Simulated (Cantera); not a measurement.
A perfectly stirred reactor is fed with CH₄ : CO₂ : H₂ : N₂ = 1 : 0.41 : 0.24 : 0.0053 (molar parts), at 2.47 atm; it is held at 1398 K, and followed from long to short residence time.

Computed with Cantera and GRI-Mech 3.0 (53 species, 325 reactions). GRI-Mech 3.0 stops at C3 and has no aromatics, soot or wall deposition, so with more carbon than oxygen in the feed, carbon stays in small species such as C2H2 where larger ones or solid carbon would form.

Question: Predict: x(CH₄) at τ = 28.0 s; x(CO₂) at τ = 28.0 s; x(H₂) at τ = 28.0 s; x(CH₂O) at τ = 28.0 s; x(CH₃) at τ = 28.0 s; x(CH₄) at τ = 0.320 s; x(CO₂) at τ = 0.320 s; x(H₂) at τ = 0.320 s; x(CH₂O) at τ = 0.320 s; x(CH₃) at τ = 0.320 s.

Answer: x(CH₄) at τ = 28.0 s: 0.272
x(CO₂) at τ = 28.0 s: 0.0461
x(H₂) at τ = 28.0 s: 0.289
x(CH₂O) at τ = 28.0 s: 2.04e-7
x(CH₃) at τ = 28.0 s: 2.91e-5
x(CH₄) at τ = 0.320 s: 0.548
x(CO₂) at τ = 0.320 s: 0.227
x(H₂) at τ = 0.320 s: 0.176
x(CH₂O) at τ = 0.320 s: 2.34e-7
x(CH₃) at τ = 0.320 s: 3.66e-5
